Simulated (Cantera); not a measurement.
**Reactions in the system H-Mg-O**

Standard-state values (1 bar) from the NASA 1993 polynomials, evaluated with Cantera. Values are per mole of reaction as written; species without (g) are pure solids or liquids, kept so even where they would boil at 1 bar.

H2O(g) + MgO ⇌ Mg + H2O2(g)

```tsv
T (K)	ΔH° (kJ)	ΔS° (J/K)	ΔG° (kJ)	log10 K	condensed phases
300	706.8	51.3	691.4	-120.38	MgO(s), Mg(s)
525	705.9	49.1	680.1	-67.67	MgO(s), Mg(s)
625	705.6	48.7	675.2	-56.43	MgO(s), Mg(s)
725	705.5	48.5	670.4	-48.30	MgO(s), Mg(s)
825	705.6	48.5	665.5	-42.14	MgO(s), Mg(s)
925	714.1	57.8	660.6	-37.31	MgO(s), Mg(l)
1025	714.5	58.3	654.8	-33.37	MgO(s), Mg(l)
1125	715.0	58.6	649.0	-30.13	MgO(s), Mg(l)
1225	715.3	58.9	643.1	-27.42	MgO(s), Mg(l)
1325	715.7	59.2	637.2	-25.12	MgO(s), Mg(l)
1425	716.0	59.4	631.3	-23.14	MgO(s), Mg(l)
1525	716.2	59.6	625.3	-21.42	MgO(s), Mg(l)
```
